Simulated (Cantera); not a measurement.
A freely propagating, adiabatic, planar premixed flame of C₂H₄ : O₂ : N₂ = 1 : 3.03 : 11.4 (molar parts), unburnt at 723 K and 10.0 bar; mixture-averaged transport, grid criteria slope 0.08 and curve 0.16, no radiation.

Detailed kinetics in Cantera: GRI-Mech 3.0 (53 species, 325 reactions). GRI-Mech 3.0 was tuned for natural gas; its chemistry of ethylene as a main component is partial and can be far from experiment. Burning velocities carry a grid error of a few per cent, more on coarse grids.

### Question
How do the results move with these cheaper or finer settings: unity-Lewis-number transport; multicomponent transport; multicomponent+Soret transport; grid criteria slope 0.5, curve 1; grid criteria slope 0.25, curve 0.5; grid criteria slope 0.03, curve 0.06?

### Answer
```json
[
 {"setting": "as above", "laminar burning velocity": "241 cm/s", "thermal thickness": "0.0285 mm", "peak x(CH₂O)": "0.00216", "peak x(HO₂)": "0.00141", "grid points": "163"},
 {"setting": "unity-Lewis-number transport", "laminar burning velocity": "192 cm/s", "thermal thickness": "0.0293 mm", "peak x(CH₂O)": "0.00162", "peak x(HO₂)": "0.00108", "grid points": "154"},
 {"setting": "multicomponent transport", "laminar burning velocity": "242 cm/s", "thermal thickness": "0.0288 mm", "peak x(CH₂O)": "0.00217", "peak x(HO₂)": "0.00141", "grid points": "163"},
 {"setting": "multicomponent+Soret transport", "laminar burning velocity": "238 cm/s", "thermal thickness": "0.0289 mm", "peak x(CH₂O)": "0.00216", "peak x(HO₂)": "0.00141", "grid points": "163"},
 {"setting": "grid criteria slope 0.5, curve 1", "laminar burning velocity": "266 cm/s", "thermal thickness": "0.0336 mm", "peak x(CH₂O)": "0.00212", "peak x(HO₂)": "0.00135", "grid points": "37"},
 {"setting": "grid criteria slope 0.25, curve 0.5", "laminar burning velocity": "249 cm/s", "thermal thickness": "0.0303 mm", "peak x(CH₂O)": "0.00214", "peak x(HO₂)": "0.00139", "grid points": "61"},
 {"setting": "grid criteria slope 0.03, curve 0.06", "laminar burning velocity": "238 cm/s", "thermal thickness": "0.0281 mm", "peak x(CH₂O)": "0.00216", "peak x(HO₂)": "0.00141", "grid points": "350"}
]
```
The base run took roughly 7 core-seconds.
Unity Lewis numbers drop preferential diffusion, which matters most where H2 and H carry the flame; Soret adds thermal diffusion.
